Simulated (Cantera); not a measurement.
CCl₄ + CH₄ (fluorocarbon and chlorocarbon gases)

Feed: 1 mol CCl₄, 0.088 mol CH₄, equilibrated at 2.20 mbar.

Cantera equilibrium calculation (NASA polynomials, part measured and part estimated; ideal gas, pure solids and liquids). Candidate condensed phases: C, C₆H₆, C₇H₈, C₈H₁₈; 103 gas species. Ions and electrons are included (thermal ionisation). The tables' values for CCl are old estimates; treat these amounts as uncertain. Equilibrium is a limit: real reactors are often held back by kinetics, nucleation or transport.

From 2000 K to 2750 K the condensed part is C(graphite). From 3000 K to 5000 K nothing is condensed. The main C-bearing gas is C₂Cl₂ at 2000 K and C at 5000 K.

```csv
T (K),x Cl,x C,x HCl,x H,x C₃,x C₂,x Cl₂,n C(graphite)
2000,0.908,1.38e-8,0.0882,8.69e-5,1.26e-8,1.07e-9,0.00333,1.09
2250,0.912,1.66e-6,0.0859,0.00171,2.95e-6,2.60e-7,0.000612,1.09
2500,0.914,7.56e-5,0.0694,0.0154,0.000226,2.08e-5,0.000157,1.08
2750,0.908,0.00172,0.0305,0.0495,0.00767,0.000741,5.05e-5,0.973
3000,0.836,0.0176,0.00713,0.0658,0.0633,0.00842,1.68e-5,0
3250,0.810,0.0611,0.00178,0.0692,0.0425,0.0153,7.13e-6,0
3500,0.767,0.137,0.000488,0.0669,0.0138,0.0152,3.24e-6,0
3750,0.743,0.184,0.000161,0.0652,0.00155,0.00678,1.69e-6,0
4000,0.737,0.196,6.35e-5,0.0648,0.000127,0.00225,9.95e-7,0
4250,0.736,0.199,2.81e-5,0.0647,1.23e-5,0.000783,6.31e-7,0
4500,0.735,0.199,1.36e-5,0.0647,1.51e-6,0.000301,4.21e-7,0
4750,0.735,0.199,7.11e-6,0.0647,2.28e-7,0.000127,2.94e-7,0
5000,0.735,0.199,3.96e-6,0.0647,4.15e-8,5.82e-5,2.13e-7,0
```
x: gas mole fraction; n: condensed amount in mol.
